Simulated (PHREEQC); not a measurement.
PHREEQC input (ion-association model, phreeqc.dat):

```
SOLUTION 1
  temp 73
  units mol/kgw
  pH 7 charge
  Br 0.46
  Mg 0.23
END
```

Output (species under 1e-12 mol/kgw left out):

```
Initial solution 1.

-----------------------------Solution composition------------------------------

	Elements           Molality       Moles

	Br                4.600e-01   4.600e-01
	Mg                2.300e-01   2.300e-01

----------------------------Description of solution----------------------------

                                       pH  =   5.508      Charge balance
                                       pe  =   4.000
    Specific Conductance (µS/cm,  73°C)  = 75965
                        Density (g/cm³)  =   1.01054
                               Volume (L)  =   1.03148
                        Activity of water  =   0.988
                 Ionic strength (mol/kgw)  =   6.900e-01
                       Mass of water (kg)  =   1.000e+00
                 Total alkalinity (eq/kg)  =  -2.221e-16
                       Temperature (°C)  =  73.00
                  Electrical balance (eq)  =   7.906e-15
 Percent error, 100*(Cat-|An|)/(Cat+|An|)  =   0.00
                               Iterations  =   6
                                  Total H  = 1.110124e+02
                                  Total O  = 5.550622e+01

----------------------------Distribution of species----------------------------

                                               Log       Log       Log    mole V
   Species          Molality    Activity  Molality  Activity     Gamma  cm³/mol

   H+              4.215e-06   3.105e-06    -5.375    -5.508    -0.133      0.00
   OH-             1.023e-07   5.944e-08    -6.990    -7.226    -0.236     -2.40
   H2O             5.551e+01   9.883e-01     1.744    -0.005     0.000     18.46
Br            4.600e-01
   Br-             4.600e-01   2.565e-01    -0.337    -0.591    -0.254     25.91
Mg            2.300e-01
   Mg+2            2.300e-01   5.813e-02    -0.638    -1.236    -0.597    -21.78
   MgOH+           4.113e-06   2.809e-06    -5.386    -5.551    -0.166     (0)

------------------------------Saturation indices-------------------------------

  Phase               SI** log IAP   log K(346 K,   1 atm)

  H2(g)           -19.21    -22.34   -3.13  H2
  H2O(g)           -0.46     -0.01    0.46  H2O
  O2(g)           -31.26    -34.36   -3.09  O2

**For a gas, SI = log10(fugacity). Fugacity = pressure * phi / 1 atm.
  For ideal gases, phi = 1.
```

This is a speciation only: nothing precipitates in the calculation. Complexes and solids missing from the database can't appear. Constants without temperature data keep their 25 °C values here. Rows of some solids may be left out of the saturation table. The pe isn't typed and stays at its default of 4, so the indices of metals, sulfur and redox gases mean little. Solids whose constants lack an enthalpy keep their 25 °C log K in the table.
